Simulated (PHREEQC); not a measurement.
4 g of hydrous ferric oxide (600 m²/g; 0.2 weak and 0.005 strong sites per Fe, Dzombak-Morel constants, diffuse double layer) in 1 kg of water with 0.05 mol/kgw of an inert sodium salt and 2e-05 mol ZnCl2 and 0.0025 mol CuCl2, at 25 °C; the pH is set by adding NaOH or the inert anion's acid. Oxygen alone is held at its pressure in air (log pO2 = -0.68). CO2 from the air is kept out. Nothing may precipitate in this run.

Computed with PHREEQC (ion-association model, wateq4f.dat).

```json
[
 {"pH": "3", "Zn sorbed (%)": "0.0", "Cu sorbed (%)": "0.5", "surface charge σ (C/m²)": "0.359", "surface potential ψ (mV)": "164"},
 {"pH": "3.5", "Zn sorbed (%)": "0.0", "Cu sorbed (%)": "3.3", "surface charge σ (C/m²)": "0.340", "surface potential ψ (mV)": "162"},
 {"pH": "4", "Zn sorbed (%)": "0.1", "Cu sorbed (%)": "12.7", "surface charge σ (C/m²)": "0.303", "surface potential ψ (mV)": "157"},
 {"pH": "4.5", "Zn sorbed (%)": "0.3", "Cu sorbed (%)": "39.2", "surface charge σ (C/m²)": "0.254", "surface potential ψ (mV)": "149"},
 {"pH": "5", "Zn sorbed (%)": "1.3", "Cu sorbed (%)": "78.0", "surface charge σ (C/m²)": "0.206", "surface potential ψ (mV)": "140"},
 {"pH": "5.5", "Zn sorbed (%)": "6.7", "Cu sorbed (%)": "95.3", "surface charge σ (C/m²)": "0.163", "surface potential ψ (mV)": "128"},
 {"pH": "6", "Zn sorbed (%)": "29.3", "Cu sorbed (%)": "99.2", "surface charge σ (C/m²)": "0.125", "surface potential ψ (mV)": "115"},
 {"pH": "6.5", "Zn sorbed (%)": "70.7", "Cu sorbed (%)": "99.8", "surface charge σ (C/m²)": "0.092", "surface potential ψ (mV)": "99"},
 {"pH": "7", "Zn sorbed (%)": "93.6", "Cu sorbed (%)": "100.0", "surface charge σ (C/m²)": "0.063", "surface potential ψ (mV)": "81"},
 {"pH": "7.5", "Zn sorbed (%)": "99.0", "Cu sorbed (%)": "100.0", "surface charge σ (C/m²)": "0.040", "surface potential ψ (mV)": "60"},
 {"pH": "8", "Zn sorbed (%)": "99.8", "Cu sorbed (%)": "100.0", "surface charge σ (C/m²)": "0.022", "surface potential ψ (mV)": "37"},
 {"pH": "8.5", "Zn sorbed (%)": "100.0", "Cu sorbed (%)": "99.9", "surface charge σ (C/m²)": "0.007", "surface potential ψ (mV)": "13"},
 {"pH": "9", "Zn sorbed (%)": "100.0", "Cu sorbed (%)": "99.9", "surface charge σ (C/m²)": "-0.006", "surface potential ψ (mV)": "-12"}
]
```

Along this series the solution becomes supersaturated in solids that the run did not let form, among them Tenorite. The database's constant for dissolved Cu(OH)2 is higher than later reviews accept. The oxide is taken as insoluble; below pH 4 it would dissolve.
